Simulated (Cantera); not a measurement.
**Titanium nitride, carbide and oxide coatings: Ti(OiPr)₄ + NH₃ + H₂ + H₂O**

A closed system holds: 1 mol Ti(OiPr)₄, 8.2 mol NH₃, 110 mol H₂, 0.33 mol H₂O, at 0.910 bar.

These are equilibrium values from Cantera (NASA tables, ideal gas, pure condensed phases), not measurements of a reactor. Candidate condensed phases: C, C₆H₆, C₇H₈, C₈H₁₈, H₂O, Ti, TiC, TiN, TiO, TiO₂, Ti₂O₃, Ti₃O₅, Ti₄O₇; 139 gas species. The feed counts by its element totals alone. TiN, TiC: taken at fixed stoichiometry. Condensed phases not in the tables: Magnéli phases beyond Ti₄O₇, solid solutions among these carbides, nitrides and lower oxides. The numbers say what is thermodynamically allowed, not how fast it happens.

At 1000 K the condensed part is C(graphite) + TiO₂(rutile). At 1200 K the condensed part is C(graphite) + Ti₄O₇(s). At 1400 K the condensed part is C(graphite) + TiN(s). From 1600 K to 2200 K the condensed part is C(graphite) + TiC(s).

```json
[
 {"T (K)": "1000", "log p H₂": "-0.09", "log p CH₄": "-1.21", "log p N₂": "-1.55", "log p CO": "-1.92", "n C(graphite)": "1.18", "n TiO₂(rutile)": "1.00", "n Ti₄O₇(s)": "0", "n TiN(s)": "0", "n TiC(s)": "0"},
 {"T (K)": "1200", "log p H₂": "-0.07", "log p CH₄": "-1.94", "log p N₂": "-1.58", "log p CO": "-1.79", "n C(graphite)": "7.68", "n TiO₂(rutile)": "0", "n Ti₄O₇(s)": "0.250", "n TiN(s)": "0", "n TiC(s)": "0"},
 {"T (K)": "1400", "log p H₂": "-0.07", "log p CH₄": "-2.50", "log p N₂": "-1.64", "log p CO": "-1.56", "n C(graphite)": "7.17", "n TiO₂(rutile)": "0", "n Ti₄O₇(s)": "0", "n TiN(s)": "1.00", "n TiC(s)": "0"},
 {"T (K)": "1600", "log p H₂": "-0.07", "log p CH₄": "-2.92", "log p N₂": "-1.59", "log p CO": "-1.57", "n C(graphite)": "6.43", "n TiO₂(rutile)": "0", "n Ti₄O₇(s)": "0", "n TiN(s)": "0", "n TiC(s)": "1.00"},
 {"T (K)": "1800", "log p H₂": "-0.07", "log p CH₄": "-3.25", "log p N₂": "-1.60", "log p CO": "-1.57", "n C(graphite)": "6.38", "n TiO₂(rutile)": "0", "n Ti₄O₇(s)": "0", "n TiN(s)": "0", "n TiC(s)": "1.00"},
 {"T (K)": "2000", "log p H₂": "-0.07", "log p CH₄": "-3.51", "log p N₂": "-1.61", "log p CO": "-1.57", "n C(graphite)": "6.05", "n TiO₂(rutile)": "0", "n Ti₄O₇(s)": "0", "n TiN(s)": "0", "n TiC(s)": "1.00"},
 {"T (K)": "2200", "log p H₂": "-0.07", "log p CH₄": "-3.72", "log p N₂": "-1.63", "log p CO": "-1.57", "n C(graphite)": "5.21", "n TiO₂(rutile)": "0", "n Ti₄O₇(s)": "0", "n TiN(s)": "0", "n TiC(s)": "1.000"}
]
```
log p: log10 of the partial pressure in bar; n: condensed amount in mol.
